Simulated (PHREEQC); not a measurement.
**Copper plating or etch bath: speciation**

Consider water at 38 °C with 0.0074 mol Cu(BF4)2, 4.3e-05 mol ZnCl2 and 0.0011 mol Na2SO4 per kg of water. Closed to the air; pH follows from the charge balance.

Equilibrium calculation in PHREEQC: ion-association model, wateq4f.dat.

Give the saturation index SI = log(IAP/K) of CuF2:2H2O (CuF2:2H2O), Chalcanthite (CuSO4:5H2O), before anything precipitates. Which could form?

CuF2:2H2O -3.06; Chalcanthite -3.24. All of them are undersaturated. (pH 2.93.)

Constants without temperature data keep their 25 °C values here. Real BF4- forms and hydrolyses slowly; the run takes it at equilibrium.

A positive SI says that a solid can form, not how fast.
